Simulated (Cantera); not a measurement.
A perfectly stirred reactor is fed with C3H8 : O2 : N2 = 1 : 11.1 : 41.8 (molar parts), equivalence ratio 0.45, at 2.40 bar; it is adiabatic with a 650 K inlet, and is followed from long to short residence time, starting on the burning branch (τ in s: 0.18, 0.084, 0.04, 0.019, 0.0091, 0.0043, 0.0021, 0.00099, 0.00047, 0.00023, 0.00011, 5.1e-05).

Cantera simulation using GRI-Mech 3.0 (53 species, 325 reactions); the numbers are that mechanism's predictions, not measurements. GRI-Mech 3.0 was tuned for natural gas; its chemistry of propane as a main component is partial and can be far from experiment.

x: mole fraction; the columns are a selection and need not sum to one.

```csv
τ (s),T (K),x C3H8,x O2,x C2H,x HO2,x H2O2,x CH2CO
0.18,1694,5.68e-7,0.111,2.34e-10,1.17e-6,6.06e-8,1.29e-6
0.084,1692,1.01e-6,0.111,3.93e-10,1.77e-6,8.39e-8,2.20e-6
0.040,1690,1.71e-6,0.111,6.32e-10,2.73e-6,1.16e-7,3.63e-6
0.019,1687,___,0.111,9.87e-10,___,___,___
0.0091,1682,4.69e-6,0.111,1.48e-9,6.77e-6,2.18e-7,9.45e-6
0.0043,1674,7.68e-6,0.112,2.17e-9,1.08e-5,2.99e-7,1.50e-5
0.0021,1662,___,0.112,___,___,___,___
0.00099,1643,2.07e-5,0.113,4.05e-9,2.65e-5,5.53e-7,3.63e-5
0.00047,1611,3.72e-5,0.114,5.15e-9,4.26e-5,7.80e-7,5.81e-5
0.00023,1556,7.80e-5,0.118,6.13e-9,7.27e-5,1.20e-6,0.000103
0.00011,650,0.0186,0.206,<1e-12,<1e-12,<1e-12,<1e-12
5.1e-5,650,0.0186,0.206,<1e-12,<1e-12,<1e-12,<1e-12
```

Some entries are withheld; supply them.


- 0.019, x C3H8: 2.87e-6
- 0.019, x HO2: 4.30e-6
- 0.019, x H2O2: 1.60e-7
- 0.019, x CH2CO: 5.92e-6
- 0.0021, x C3H8: 1.23e-5
- 0.0021, x C2H: 3.01e-9
- 0.0021, x HO2: 1.67e-5
- 0.0021, x H2O2: 4.02e-7
- 0.0021, x CH2CO: 2.31e-5
